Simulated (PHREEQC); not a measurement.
Predominance of Al at 10 °C: total Al 4e-05 mol/kgw, S(6) 0.00072, in an inert sodium salt; pH is set by adding NaOH or an inert acid, and the ionic strength runs from 0.0040 to 0.047 mol/kgw over the map. No CO2 enters from the air. The second axis is log10 of total F in mol/kgw; Al is present as Al, under 0.21 atm of O2. Only these solids could form: Gibbsite, Basaluminite.  Each point names the form that holds most of the Al.

Model: ion-association model, wateq4f.dat, run in PHREEQC.

```
log total F | pH from 4 to 13 in steps of 0.56
  -2.6 | 3 3 3 3 3 3 3 1 1 1 1 1 2 2 2 2 2
 -3.02 | 3 3 3 3 3 3 1 1 1 1 1 1 2 2 2 2 2
 -3.43 | 3 3 3 3 3 1 1 1 1 1 1 1 2 2 2 2 2
 -3.85 | 5 5 5 5 1 1 1 1 1 1 1 1 2 2 2 2 2
 -4.27 | 6 6 5 1 1 1 1 1 1 1 1 1 2 2 2 2 2
 -4.68 | 6 6 1 1 1 1 1 1 1 1 1 1 2 2 2 2 2
  -5.1 | 4 4 1 1 1 1 1 1 1 1 1 1 2 2 2 2 2
 -5.52 | 4 4 1 1 1 1 1 1 1 1 1 1 2 2 2 2 2
 -5.93 | 4 4 1 1 1 1 1 1 1 1 1 1 2 2 2 2 2
 -6.35 | 4 4 1 1 1 1 1 1 1 1 1 1 2 2 2 2 2
 -6.77 | 4 4 1 1 1 1 1 1 1 1 1 1 2 2 2 2 2
 -7.18 | 4 4 1 1 1 1 1 1 1 1 1 1 2 2 2 2 2
  -7.6 | 4 4 1 1 1 1 1 1 1 1 1 1 2 2 2 2 2
```

Key: 1 = Gibbsite (solid), 2 = Al(OH)4-, 3 = AlF3 (aq), 4 = Al+3, 5 = AlF2+, 6 = AlF+2.

Phases and species missing from the database can't appear, and slow reactions may keep a real system off this map. Away from 25 °C the constants follow the database's enthalpies or fits; those with neither stay at their 25 °C values. Fluoro complexes past AlF4- and FeF3 are missing from the database.
